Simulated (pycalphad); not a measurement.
All values are pycalphad results on the COST 507 light-alloy database (1999) (1 atm), not direct measurements. The database dates from 1999; later assessments differ in places, in temperatures and in the compounds included. Diffusion is slow at the low end, where real alloys seldom reach equilibrium.

Molar enthalpy of Hf-5.5B (at.%) in equilibrium (SER reference):

```csv
T (°C),H (kJ/mol),phases
3127,138.43,liquid
2927,129.77,liquid
2727,121.11,liquid
2527,112.45,liquid
2327,103.78,liquid
2227,99.45,liquid
2127,94.13,liquid + bcc
1927,70.97,bcc + liquid
1827,55.01,bcc + BM
1727,46.32,hcp + BM
1527,38.41,hcp + BM
1327,30.91,hcp + BM
1127,23.80,hcp + BM
927,17.08,hcp + BM
727,10.74,hcp + BM
527,4.75,hcp + BM
327,-0.90,hcp + BM
```

Cooling from 2227 °C to 1827 °C, across the freezing range, releases 44.4 kJ/mol, or 263 J/g. The slope is 43 J/(mol K) in the liquid and 87 J/(mol K) just below the solidus, where it includes any heat of precipitation. Liquidus 2131 °C, solidus 1881 °C. Changes were sought between steps of 100 K, so a narrower field can be missed.

Database names, with the compositions (at.%) that they take in these runs: BM: Hf 50 B 50.
